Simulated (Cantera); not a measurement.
An adiabatic, constant-pressure homogeneous reactor starts with C2H4 : O2 : N2 = 1 : 2.31 : 8.08 (molar parts), at 1525 K and 760 Torr. Integrator tolerance rtol = 1e-08.

Detailed kinetics in Cantera: GRI-Mech 3.0 (53 species, 325 reactions). GRI-Mech 3.0 was tuned for natural gas; its chemistry of ethylene as a main component is partial and can be far from experiment.

What does this change do: initial temperature 1525 to 1350 K?


```csv
quantity,before,after
time of steepest temperature rise,28.5 µs,70.2 µs
temperature at 0.200 s,2894 K,2838 K
equilibrium temperature,2894 K,2838 K
x(C2H4) at 0.200 s,<1e-12 (gas-phase equilibrium <1e-12),<1e-12 (gas-phase equilibrium <1e-12)
x(O2) at 0.200 s,0.00951 (gas-phase equilibrium 0.00951),0.00780 (gas-phase equilibrium 0.00780)
x(OH) at 0.200 s,0.0198 (gas-phase equilibrium 0.0198),0.0169 (gas-phase equilibrium 0.0169)
x(HCN) at 0.200 s,1.07e-8 (gas-phase equilibrium 1.07e-8),9.07e-9 (gas-phase equilibrium 9.07e-9)
x(CH2CO) at 0.200 s,<1e-12 (gas-phase equilibrium <1e-12),<1e-12 (gas-phase equilibrium <1e-12)
```

What does this change do: constant volume in place of constant pressure?


| quantity | before | after |
|---|---|---|
| time of steepest temperature rise | 28.5 µs | 26.0 µs |
| temperature at 0.200 s | 2894 K | 3091 K |
| equilibrium temperature | 2894 K | 3091 K |
| x(C2H4) at 0.200 s | <1e-12 (gas-phase equilibrium <1e-12) | <1e-12 (gas-phase equilibrium <1e-12) |
| x(O2) at 0.200 s | 0.00951 (gas-phase equilibrium 0.00951) | 0.0113 (gas-phase equilibrium 0.0113) |
| x(OH) at 0.200 s | 0.0198 (gas-phase equilibrium 0.0198) | 0.0246 (gas-phase equilibrium 0.0246) |
| x(HCN) at 0.200 s | 1.07e-8 (gas-phase equilibrium 1.07e-8) | 3.11e-8 (gas-phase equilibrium 3.11e-8) |
| x(CH2CO) at 0.200 s | <1e-12 (gas-phase equilibrium <1e-12) | <1e-12 (gas-phase equilibrium <1e-12) |
Above 3000 K some thermodynamic fits are extrapolated.
